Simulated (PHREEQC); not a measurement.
Part of a PHREEQC output (ion-association model, wateq4f.dat) (species under 1e-09 mol/kgw left out):

```
Initial solution 1.

-----------------------------Solution composition------------------------------

	Elements           Molality       Moles

	Cl                3.900e-03   3.900e-03
	K                 5.800e-02   5.800e-02
	Ni                7.200e-04   7.200e-04
	P                 5.800e-02   5.800e-02
	S(6)              7.200e-04   7.200e-04

----------------------------Description of solution----------------------------

                                       pH  =   3.294      Charge balance
                                       pe  =   4.000
                        Activity of water  =   0.998
                 Ionic strength (mol/kgw)  =   6.121e-02
                       Mass of water (kg)  =   1.000e+00
                 Total alkalinity (eq/kg)  =  -3.900e-03
                       Temperature (°C)  =  25.00
                  Electrical balance (eq)  =   1.613e-12
 Percent error, 100*(Cat-|An|)/(Cat+|An|)  =   0.00
                               Iterations  =  11
                                  Total H  = 1.111323e+02
                                  Total O  = 5.574110e+01

----------------------------Distribution of species----------------------------

                                               Log       Log       Log    mole V
   Species          Molality    Activity  Molality  Activity     Gamma  cm³/mol

   H+              6.009e-04   5.081e-04    -3.221    -3.294    -0.073      0.00
   H2O             5.551e+01   9.979e-01     1.744    -0.001     0.000     18.07
Cl            3.900e-03
   Cl-             3.897e-03   3.115e-03    -2.409    -2.507    -0.097     (0)
   NiCl+           2.914e-06   2.359e-06    -5.535    -5.627    -0.092     (0)
   NiCl2           2.630e-08   2.668e-08    -7.580    -7.574     0.006     (0)
K             5.800e-02
   K+              5.790e-02   4.627e-02    -1.237    -1.335    -0.097     (0)
   KSO4-           1.018e-04   8.316e-05    -3.992    -4.080    -0.088     (0)
   KHPO4-          6.030e-07   4.927e-07    -6.220    -6.307    -0.088     (0)
Ni            7.200e-04
   Ni+2            7.022e-04   3.015e-04    -3.154    -3.521    -0.367     (0)
   NiSO4           1.483e-05   1.504e-05    -4.829    -4.823     0.006     (0)
   NiCl+           2.914e-06   2.359e-06    -5.535    -5.627    -0.092     (0)
   NiCl2           2.630e-08   2.668e-08    -7.580    -7.574     0.006     (0)
P             5.800e-02
   H2PO4-          5.469e-02   4.469e-02    -1.262    -1.350    -0.088     (0)
   H3PO4           3.297e-03   3.343e-03    -2.482    -2.476     0.006     (0)
   HPO4-2          1.248e-05   5.461e-06    -4.904    -5.263    -0.359     (0)
   KHPO4-          6.030e-07   4.927e-07    -6.220    -6.307    -0.088     (0)
S(6)          7.200e-04
   SO4-2           5.878e-04   2.558e-04    -3.231    -3.592    -0.361     (0)
   KSO4-           1.018e-04   8.316e-05    -3.992    -4.080    -0.088     (0)
   HSO4-           1.563e-05   1.264e-05    -4.806    -4.898    -0.092     (0)
   NiSO4           1.483e-05   1.504e-05    -4.829    -4.823     0.006     (0)

------------------------------Saturation indices-------------------------------

  Phase               SI** log IAP   log K(298 K,   1 atm)

  Bunsenite        -9.38      3.07   12.45  NiO
  H2(g)           -14.59    -17.74   -3.15  H2
  H2O(g)           -1.51     -0.00    1.51  H2O
  Morenosite       -4.76     -7.12   -2.36  NiSO4:7H2O
  Ni(OH)2          -7.73      3.07   10.80  Ni(OH)2
  Ni3(PO4)2        -7.89    -39.19  -31.30  Ni3(PO4)2
  Ni4(OH)6SO4     -29.92      2.08   32.00  Ni4(OH)6SO4
  O2(g)           -54.01    -56.91   -2.89  O2
  Retgersite       -5.08     -7.12   -2.04  NiSO4:6H2O

**For a gas, SI = log10(fugacity). Fugacity = pressure * phi / 1 atm.
  For ideal gases, phi = 1.
```

### Question
What share of the S does its main species hold, and what mean charge does dissolved S carry?

### Answer
SO4-2 holds 82 % of the S; over all its species the charge per S is -1.80.

No solid was allowed to form. H3PO4, which wateq4f.dat lacks, is added to it with the constant of phreeqc.dat. The database has no phosphate complexes of Ni. Rows of some solids may be left out of the saturation table. The pe isn't typed and stays at its default of 4, so the indices of metals, sulfur and redox gases mean little.
